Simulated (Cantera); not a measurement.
Source: NASA polynomial tables (part measured, part estimated), evaluated in Cantera. Values are per mole of reaction as written; species without (g) are pure solids or liquids, kept so even where they would boil at 1 bar. TiO: taken at fixed stoichiometry.

9 TiO2 → O3(g) + 3 Ti3O5

```csv
T (K),ΔH° (kJ),ΔS° (J/K),ΔG° (kJ),log10 K
1575,[?],[?],[?],[?]
1600,1332.5,285.3,876.0,-28.60
1625,[?],[?],[?],[?]
1650,1336.7,287.8,861.7,-27.28
1675,1338.8,289.2,854.5,-26.65
1700,1341.1,290.5,847.2,-26.03
1725,1343.5,291.9,840.0,-25.43
```

Task: Complete the blanks.

Result: 
- 1575, ΔH° (kJ): 1330.6
- 1575, ΔS° (J/K): 284.1
- 1575, ΔG° (kJ): 883.1
- 1575, log10 K: -29.29
- 1625, ΔH° (kJ): 1334.5
- 1625, ΔS° (J/K): 286.6
- 1625, ΔG° (kJ): 868.9
- 1625, log10 K: -27.93
